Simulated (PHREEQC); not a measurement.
A solution holds 0.036 mol NH4HF2, 0.044 mol (NH4)2SiF6, 0.013 mol H3PO4 and 0.072 mol HCl per kg of water, at 91 °C. It is in equilibrium with CO2 at log p = -1 (atm). Otherwise closed; pH follows from the charge balance.

Computed with PHREEQC (ion-association model, wateq4f.dat).

```tsv
quantity	before	after
pH	1.53	2.06
H2F2 (mol/kgw)	0.000955	0.00323
F- (mol/kgw)	0.000654	0.00413
HF2- (mol/kgw)	0.000198	0.00230
SI of Quartz (SiO2)	-0.55	-3.21
```

### Question
Which change was made?
A) HCl left out
B) H3PO4 left out
C) NH4HF2 from 0.036 to 0.072 mol/kgw
D) H3PO4 from 0.013 to 0.0013 mol/kgw
E) diluted 100-fold with water

### Answer
C, NH4HF2 from 0.036 to 0.072 mol/kgw

This is a speciation only: nothing precipitates in the calculation. H3PO4, which wateq4f.dat lacks, is added to it with the constant of phreeqc.dat. Away from 25 °C the constants follow the database's enthalpies or fits; those with neither stay at their 25 °C values. SiF6-2 is the database's only silicon fluoride.
